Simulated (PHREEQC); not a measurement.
PHREEQC input (ion-association model, wateq4f.dat):

```
SOLUTION_SPECIES
  PO4-3 + 3H+ = H3PO4  # constants of phreeqc.dat
    -log_k 21.721
    -delta_h -10.1 kJ
SOLUTION 1
  temp 25
  units mol/kgw
  pH 7 charge
  P 0.088
  K 0.088
  Cl 0.072
END
```

Output (species under 1e-10 mol/kgw left out):

```
Initial solution 1.

-----------------------------Solution composition------------------------------

	Elements           Molality       Moles

	Cl                7.200e-02   7.200e-02
	K                 8.800e-02   8.800e-02
	P                 8.800e-02   8.800e-02

----------------------------Description of solution----------------------------

                                       pH  =   1.841      Charge balance
                                       pe  =   4.000
                        Activity of water  =   0.995
                 Ionic strength (mol/kgw)  =   1.055e-01
                       Mass of water (kg)  =   1.000e+00
                 Total alkalinity (eq/kg)  =  -7.200e-02
                       Temperature (°C)  =  25.00
                  Electrical balance (eq)  =  -4.324e-15
 Percent error, 100*(Cat-|An|)/(Cat+|An|)  =  -0.00
                               Iterations  =  11
                                  Total H  = 1.112604e+02
                                  Total O  = 5.585822e+01

----------------------------Distribution of species----------------------------

                                               Log       Log       Log    mole V
   Species          Molality    Activity  Molality  Activity     Gamma  cm³/mol

   H+              1.751e-02   1.441e-02    -1.757    -1.841    -0.085      0.00
   H2O             5.551e+01   9.955e-01     1.744    -0.002     0.000     18.07
Cl            7.200e-02
   Cl-             7.200e-02   5.474e-02    -1.143    -1.262    -0.119     (0)
K             8.800e-02
   K+              8.800e-02   6.690e-02    -1.056    -1.175    -0.119     (0)
   KHPO4-          1.883e-08   1.478e-08    -7.725    -7.830    -0.105     (0)
P             8.800e-02
   H3PO4           5.449e-02   5.583e-02    -1.264    -1.253     0.011     (0)
   H2PO4-          3.351e-02   2.631e-02    -1.475    -1.580    -0.105     (0)
   HPO4-2          3.065e-07   1.133e-07    -6.514    -6.946    -0.432     (0)
   KHPO4-          1.883e-08   1.478e-08    -7.725    -7.830    -0.105     (0)

------------------------------Saturation indices-------------------------------

  Phase               SI** log IAP   log K(298 K,   1 atm)

  H2(g)           -11.68    -14.83   -3.15  H2
  H2O(g)           -1.51     -0.00    1.51  H2O
  O2(g)           -59.83    -62.72   -2.89  O2

**For a gas, SI = log10(fugacity). Fugacity = pressure * phi / 1 atm.
  For ideal gases, phi = 1.
```

This is a speciation only: nothing precipitates in the calculation. H3PO4, which wateq4f.dat lacks, is added to it with the constant of phreeqc.dat. Rows of some solids may be left out of the saturation table. The pe isn't typed and stays at its default of 4, so the indices of metals, sulfur and redox gases mean little.
